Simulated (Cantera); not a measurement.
Predominance diagram of Ca at 1775 K against the partial pressures of O2 and Cl2 (log10, bar). Standard-state values (1 bar) from the NASA 1993 polynomials, evaluated with Cantera. Candidates: Ca(l), CaCl2(l), CaO(s). Only these pure phases compete in this equilibrium. Not in the tables: oxide halides.

### Question
Which phase is stable at these pairs, and which metal-bearing vapour leads over it? (-6.5, -0.6); (-15.4, -3.9); (-14.6, -3.2); (-4, -1.3); (-4, -0.6); (-13.8, 0); (-14.6, -7.7)

### Answer
```
log p(O2)  log p(Cl2)     phase  chief vapour  log p (bar)
---------  ----------  --------  ------------  -----------
-6.5             -0.6  CaCl2(l)         CaCl2         -1.4
-15.4            -3.9  CaCl2(l)         CaCl2         -1.4
-14.6            -3.2  CaCl2(l)         CaCl2         -1.4
-4               -1.3  CaCl2(l)         CaCl2         -1.4
-4               -0.6  CaCl2(l)         CaCl2         -1.4
-13.8               0  CaCl2(l)         CaCl2         -1.4
-14.6            -7.7  CaCl2(l)         CaCl2         -1.4
```
